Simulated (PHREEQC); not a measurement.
Predominance of As at 40 °C: total As 0.002 mol/kgw, C(4) 0.025, S(6) 0.015, in an inert sodium salt; pH is set by adding NaOH or an inert acid, and the ionic strength runs from 0.14 to 0.62 mol/kgw over the map. No CO2 enters from the air. The second axis is pe, inside the stability field of water, with full redox equilibrium; C(-4) is shut off; S(-2) is shut off. Only these solids could form: Arsenolite, As_native.  Each point names the form that holds most of the As.

The numbers come from PHREEQC with the ion-association model, wateq4f.dat.

Question: At pe = 12, how does the predominant form change with pH (grid from 1 to 7, step 1)?

Answer: H3AsO4 (aq) at pH 1 to 2; H2AsO4- at pH 3 to 6; HAsO4-2 at pH 7.

Question: At pe = -3, how does the predominant form change with pH (grid from 4 to 13, step 1)?

Answer: As_native (solid) at pH 4 to 5; H3AsO3 (aq) at pH 6 to 8; HAsO4-2 at pH 9 to 10; AsO4-3 at pH 11 to 13.

Phases and species missing from the database can't appear, and slow reactions may keep a real system off this map. Constants without temperature data keep their 25 °C values here.
